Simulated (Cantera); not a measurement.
Source: NASA polynomial tables (part measured, part estimated), evaluated in Cantera. Values are per mole of reaction as written; species without (g) are pure solids or liquids, kept so even where they would boil at 1 bar.

Task: Between 423 and 1023 K, where is each reaction favourable under standard conditions?
- 0.6667 Ti + Cl2(g) = 0.6667 TiCl3(g)
- Pb + Cl2(g) = PbCl2
- 0.6667 Fe + Cl2(g) = 0.6667 FeCl3

Result: 
- 0.6667 Ti + Cl2(g) = 0.6667 TiCl3(g): ΔG° is -346 kJ at 423 K and -326 kJ at 1023 K; it stays negative (K > 1). ΔH° is -360 kJ and ΔS° -33 J/K at 1023 K.
- Pb + Cl2(g) = PbCl2: ΔG° is -296 kJ at 423 K and -218 kJ at 1023 K; it stays negative (K > 1). ΔH° is -322 kJ and ΔS° -102 J/K at 1023 K.
- 0.6667 Fe + Cl2(g) = 0.6667 FeCl3: ΔG° is -205 kJ at 423 K and -150 kJ at 1023 K; it stays negative (K > 1). ΔH° is -221 kJ and ΔS° -69 J/K at 1023 K.
